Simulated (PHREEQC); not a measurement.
0.046 mol of Pyrite (FeS2) reacts with 1 kg of water holding 0.0059 mol/kgw MgCl2 at 25 °C by the database's rate law, with log area 0.5 (m² per mol), exponents 0.67, 0.5 (O2) and -0.11 (H+). O2 is buffered at 0.21 atm. No CO2 enters from the air. No other solid was allowed to form.

Base run: PHREEQC, ion-association model, phreeqc.dat. Each further column changes one thing. The table gives pH.

| time (s) | base | surface area ten times larger |
|---|---|---|
| 60000 | 5.02 | 4.15 |
| 151000 | 4.67 | 3.82 |
| 600000 | 4.15 | 3.36 |
| 2390000 | 3.66 | 2.95 |
| 6000000 | 3.36 | 2.70 |
| 1.51e7 | 3.08 | 2.44 |
| 6.00e7 | 2.70 | 2.06 |

In at least one series the solution becomes supersaturated in solids that the run did not let form, among them Fe(OH)3(a).
